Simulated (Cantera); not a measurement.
A perfectly stirred reactor is fed with CH4 : H2O = 1 : 0.71 (molar parts), at 0.207 atm; it is held at 1825 K, and followed from long to short residence time.

Model: GRI-Mech 3.0 (53 species, 325 reactions), integrated in Cantera. GRI-Mech 3.0 stops at C3 and has no aromatics, soot or wall deposition, so with more carbon than oxygen in the feed, carbon stays in small species such as C2H2 where larger ones or solid carbon would form.

Question: What does this change do: pressure from 0.207 atm to 0.503 atm?

Answer: 
| quantity | before | after |
|---|---|---|
| x(CH4) at τ = 1.70 s | 0.0150 | 0.0145 |
| x(H2O) at τ = 1.70 s | 0.0552 | 0.0435 |
| x(CH2O) at τ = 1.70 s | 2.16e-7 | 1.30e-7 |
| x(H2O2) at τ = 1.70 s | <1e-12 | <1e-12 |
| x(CH3) at τ = 1.70 s | 0.000340 | 0.000212 |
| x(CH4) at τ = 77.0 ms | 0.0609 | 0.0554 |
| x(H2O) at τ = 77.0 ms | 0.204 | 0.183 |
| x(CH2O) at τ = 77.0 ms | 3.39e-6 | 1.98e-6 |
| x(H2O2) at τ = 77.0 ms | 3.73e-12 | 3.31e-12 |
| x(CH3) at τ = 77.0 ms | 0.00137 | 0.000842 |
